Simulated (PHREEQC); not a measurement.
A made-up water analysis in mg/kgw, 65 °C, pH 7.14, pe 11.5: Na 4370; K 209; Ca 299; Mg 415; Cl 7640; S(6) as SO4 951; Alkalinity as HCO3 671; Cu(2) 8.39; Zn 4.89; Cd 396; Br 51.3; Li 40.1.

Cl is adjusted to close the charge balance.
Valence states are taken as typed.

Model: ion-association model, wateq4f.dat, run in PHREEQC.

**Question.** Give the saturation index SI = log(IAP/K) of Halite (NaCl), Magnesite (MgCO3), before anything precipitates. Which could form?

**Answer.** Halite -3.36; Magnesite +0.98. Supersaturated: Magnesite. (pH 7.14.)

Constants without temperature data keep their 25 °C values here. The database's zinc carbonate complexes are estimates, stronger than later reviews accept.
